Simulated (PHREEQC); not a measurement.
Part of a PHREEQC output (ion-association model, phreeqc.dat) (species under 1e-09 mol/kgw left out):

```
Initial solution 1.

-----------------------------Solution composition------------------------------

	Elements           Molality       Moles

	Mg                9.100e-03   9.100e-03
	N(5)              1.820e-02   1.820e-02
	S(6)              7.400e-04   7.400e-04

----------------------------Description of solution----------------------------

                                       pH  =   2.897      Charge balance
                                       pe  =   4.000
    Specific Conductance (µS/cm,  25°C)  = 2423
                        Density (g/cm³)  =   0.99810
                               Volume (L)  =   1.00333
                        Activity of water  =   1.000
                 Ionic strength (mol/kgw)  =   2.838e-02
                       Mass of water (kg)  =   1.000e+00
                 Total alkalinity (eq/kg)  =  -1.480e-03
                       Temperature (°C)  =  25.00
                  Electrical balance (eq)  =   8.066e-17
 Percent error, 100*(Cat-|An|)/(Cat+|An|)  =   0.00
                               Iterations  =   6
                                  Total H  = 1.110139e+02
                                  Total O  = 5.556378e+01

----------------------------Distribution of species----------------------------

                                               Log       Log       Log    mole V
   Species          Molality    Activity  Molality  Activity     Gamma  cm³/mol

   H+              1.446e-03   1.267e-03    -2.840    -2.897    -0.057      0.00
   H2O             5.551e+01   9.995e-01     1.744    -0.000     0.000     18.07
Mg            9.100e-03
   Mg+2            8.833e-03   4.878e-03    -2.054    -2.312    -0.258    -21.44
   MgSO4           2.674e-04   2.692e-04    -3.573    -3.570     0.003      5.84
N(5)          1.820e-02
   NO3-            1.820e-02   1.536e-02    -1.740    -1.814    -0.074     29.62
S(6)          7.400e-04
   SO4-2           4.386e-04   2.354e-04    -3.358    -3.628    -0.270     15.03
   MgSO4           2.674e-04   2.692e-04    -3.573    -3.570     0.003      5.84
   HSO4-           3.400e-05   2.899e-05    -4.468    -4.538    -0.069     40.40

------------------------------Saturation indices-------------------------------

  Phase               SI** log IAP   log K(298 K,   1 atm)

  H2(g)           -13.84    -16.94   -3.10  H2
  H2O(g)           -1.50     -0.00    1.50  H2O
  O2(g)           -55.60    -58.49   -2.89  O2

**For a gas, SI = log10(fugacity). Fugacity = pressure * phi / 1 atm.
  For ideal gases, phi = 1.
```

Question: What share of the Mg does its main species hold, and what mean charge does dissolved Mg carry?

Answer: Mg+2 holds 97 % of the Mg; over all its species the charge per Mg is 1.94.

This is a speciation only: nothing precipitates in the calculation. Species that the database lacks are ignored. Rows of some solids may be left out of the saturation table. The pe isn't typed and stays at its default of 4, so the indices of metals, sulfur and redox gases mean little.
